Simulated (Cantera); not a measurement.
Cantera run:

```python
import numpy as np
import cantera as ct

gas_names = """
    O2 F2
""".split()
cond_names = """
    Cu(cr) CuF2(L) CuO(s) Cu2O(s)
""".split()


def load(file, names, dense=False):
    # The tables refer to 1 bar. Condensed volumes are neglected.
    table = {s.name: s for s in ct.Species.list_from_file(file)}
    out = []
    for n in names:
        d = dict(table[n].input_data)
        d["thermo"] = dict(d["thermo"], **{"reference-pressure": 1e5})
        if dense:
            d["equation-of-state"] = {"model": "constant-volume", "density": "1e6 g/cm^3"}
        out.append(ct.Species.from_dict(d))
    return out


species = {s.name: s for s in load("nasa_gas.yaml", gas_names) + load("nasa_condensed.yaml", cond_names)}
T = 1150
g = {n: (s.thermo.h(T) - T * s.thermo.s(T)) / (ct.gas_constant * T * np.log(10)) for n, s in species.items()}
valid = cond_names  # the entries whose range holds T


def stable(la, lb):
    # potentials (over RT ln 10) of the two non-metals from log10 p(O2) and log10 p(F2) in bar
    mu = {}
    mu["O"] = (g["O2"] + la) / 2
    mu["F"] = (g["F2"] + lb) / 2
    cost = {}
    for n in valid:
        c = species[n].composition
        cost[n] = (g[n] - sum(c.get(e, 0) * m for e, m in mu.items())) / c["Cu"]
    return min(cost, key=cost.get)


results = []
for lb in [0, -4.6, -9.2, -13.9, -18.5, -23.1, -27.8, -32.4, -37]:
    row = [stable(la, lb) for la in [-39, -36.2, -33.4, -30.6, -27.9, -25.1, -22.3, -19.5, -16.7, -13.9, -11.1, -8.4, -5.6, -2.8, 0]]
    results.append(row)
    print(f"{lb:6.1f}  " + " ".join(f"{valid.index(n):x}" for n in row))
print("key: " + ", ".join(f"{i:x} {n}" for i, n in enumerate(valid)))
```

It prints:

```
   0.0  1 1 1 1 1 1 1 1 1 1 1 1 1 1 1
  -4.6  1 1 1 1 1 1 1 1 1 1 1 1 1 1 1
  -9.2  1 1 1 1 1 1 1 1 1 1 1 1 1 1 1
 -13.9  1 1 1 1 1 1 1 1 1 1 1 1 1 1 1
 -18.5  0 0 0 0 0 0 0 0 0 0 0 0 3 3 2
 -23.1  0 0 0 0 0 0 0 0 0 0 0 0 3 3 2
 -27.8  0 0 0 0 0 0 0 0 0 0 0 0 3 3 2
 -32.4  0 0 0 0 0 0 0 0 0 0 0 0 3 3 2
 -37.0  0 0 0 0 0 0 0 0 0 0 0 0 3 3 2
key: 0 Cu(cr), 1 CuF2(L), 2 CuO(s), 3 Cu2O(s)
```

Cantera with NASA thermochemical tables; ideal gases at 1 bar, condensed phases pure.
